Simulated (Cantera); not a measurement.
Feed: 1 mol SiH2Cl2, 0.32 mol O3, 11 mol H2.

Equilibrium computed with Cantera from the NASA thermochemical tables; the gas is ideal and each condensed phase is pure. Candidate condensed phases: H2O, Si, SiO2; 30 gas species. Each liquid is taken as pure. Mutual solubility and eutectic melting of coexisting phases are not modelled. The tables' values for SiCl3 are old estimates. The tables hold silica as quartz up to 1696 K and as liquid above; real silica turns to tridymite and cristobalite and melts near 1996 K. The numbers say what is thermodynamically allowed, not how fast it happens.

**Question.** What condenses at these points (T in K, P in Pa): (1800, 13); (1675, 13); (1525, 37000); (1600, 5100); (1575, 98); (1725, 1900)?

**Answer.** 
```
T (K)  P in Pa  condensed phases  Si condensed (%)
-----  -------  ----------------  ----------------
1800        13          gas only               0.0
1675        13          gas only               0.0
1525     37000         Si + SiO2              55.8
1600      5100              SiO2              23.6
1575        98          gas only               0.0
1725      1900          gas only               0.0
```
